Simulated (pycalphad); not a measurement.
CALPHAD calculation (pycalphad, COST 507 light-alloy database (1999)), 1 atm. The database dates from 1999; later assessments differ in places, in temperatures and in the compounds included. Amounts are mole fractions of atoms.

Question: Give the equilibrium state of Si-11.14Mn (at.%) at 1430 K.

Answer: 
```
T = 1430.00 K, P = 101325 Pa, N = 1 mol of atoms
G = -63219 J/mol, H = 34839 J/mol, S = 68.57 J/(mol K)  (SER reference)
chemical potentials (J/mol): Si -52924, Mn -145338
phase             fraction      x(Si)      x(Mn)
DIAMOND_A4          0.6498     1.0000       none
LIQUID              0.3502     0.6819     0.3181
```

Question: Give the equilibrium state of Si-11.14Mn (at.%) at 1230 K.

Answer: diamond (Si), fraction 0.696, with no Mn at.%; MN11SI19, fraction 0.304, with 36.7 Mn at.%.

Database names, with the compositions (at.%) that they take in these runs: MN11SI19: Si 63 Mn 37. DIAMOND_A4 is diamond (Si). An entry "none" or "no" means that the model of the phase leaves that element out.
